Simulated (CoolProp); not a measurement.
A single-stage vapour-compression cycle with the fluid: evaporating at 297.15 K (dew point), condensing at 351.15 K (bubble point), superheat 2 K, subcooling 2 K, compressor efficiency 0.6, no pressure losses. The same conditions are run with several fluids, on thermodynamics alone (safety and materials aside).

Values from CoolProp's reference Helmholtz-energy equation of state of each fluid (n-pentane: Thol 2019; neopentane: Lemmon 2006; propylene: Lemmon 2013; R1234ze(E): Thol 2016; tetrahydrofuran: Fiedler 2023; R21: Platzer 1990). The equations of Platzer and Polt are older, rougher fits.

### Question
Rank n-pentane, neopentane, propylene, R1234ze(E), tetrahydrofuran, R21 by cooling COP, highest first.

### Answer
tetrahydrofuran (2.88), R21 (2.76), n-pentane (2.58), neopentane (2.35), R1234ze(E) (2.15), propylene (1.97)

```csv
fluid,pressure ratio,discharge temperature (K),refrigerating effect (kJ/kg),volumetric capacity (kJ/m³)
n-pentane,5.31,357.4,243,480
neopentane,4.24,351.1,179,918
propylene,3.18,377.5,181,4240
R1234ze(E),3.98,364.0,91.7,2320
tetrahydrofuran,7.13,397.9,354,214
R21,4.64,405.9,175,1350
```

The compression ends wet for: neopentane.
